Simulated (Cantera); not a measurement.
**Counterflow diffusion flame**

A counterflow diffusion flame at 1.18 atm, nozzles 20 mm apart: fuel side C₂H₆ : N₂ = 1 : 0.47 (molar parts) at 550 K, oxidiser side O₂ : N₂ = 0.26 : 0.74 (molar parts) at 673 K, fuel mass flux 1.1 times the oxidiser's; mixture-averaged transport, no radiation.

Cantera simulation using GRI-Mech 3.0 (53 species, 325 reactions); the numbers are that mechanism's predictions, not measurements. GRI-Mech 3.0 has no aromatics or soot, which form on the fuel side of real flames. The maximum strain rate includes the flame's own expansion and is several times the mean.

```csv
oxidiser flux (kg/m²/s),max strain (1/s),mean strain (1/s),T max (K),peak x OH,peak x H,peak x NO,peak x CO,peak x C₂H₂
0.3,248,45.5,2369,0.0134,0.00587,0.000646,0.0955,0.0507
0.43,346,65.2,2339,0.0135,0.00627,0.000568,0.0940,0.0492
0.63,494,95.5,2309,0.0135,0.00670,0.000503,0.0924,0.0475
0.91,695,138,2284,0.0135,0.00713,0.000451,0.0910,0.0458
1.3,969,197,2264,0.0135,0.00758,0.000407,0.0899,0.0441
1.9,1380,288,2239,0.0133,0.00801,0.000358,0.0887,0.0420
2.7,1900,409,2215,0.0131,0.00836,0.000312,0.0878,0.0398
3.9,2670,591,2188,0.0127,0.00865,0.000262,0.0871,0.0372
5.7,3790,864,2156,0.0121,0.00882,0.000207,0.0866,0.0340
```
x: mole fraction; the columns are a selection and need not sum to one.
